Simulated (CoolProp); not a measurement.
R1234ze(E) at 271.81 K and 0.126 MPa flows at 7.6 m/s in a round tube of 10 mm bore and 1.5 µm roughness, fully developed (64/Re and Nu = 3.66 if laminar; Colebrook and Gnielinski if turbulent). Each further row changes one setting.

Model: reference Helmholtz-energy equation of state, Thol 2016, in CoolProp.

| case | Reynolds number | Darcy friction factor | pressure drop (Pa/m) | heat-transfer coefficient (W/(m² K)) | mass flow (kg/h) |
|---|---|---|---|---|---|
| as stated | 44800 | 0.0219 | 420 | 125 | (withheld) |
| velocity 15.2 m/s | 89700 | 0.0191 | (withheld) | 220 | (withheld) |
| diameter 20 mm | 89700 | 0.0188 | (withheld) | 108 | 57.0 |

Question: What belongs in the gaps?

Answer: 
- as stated, mass flow (kg/h): 14.2
- velocity 15.2 m/s, pressure drop (Pa/m): 1470
- velocity 15.2 m/s, mass flow (kg/h): 28.5
- diameter 20 mm, pressure drop (Pa/m): 180

Viscosity comes from a separate model (Bell 2016), an estimate that may be off by 10 % or more. Thermal conductivity comes from a separate model (Perkins 2011).
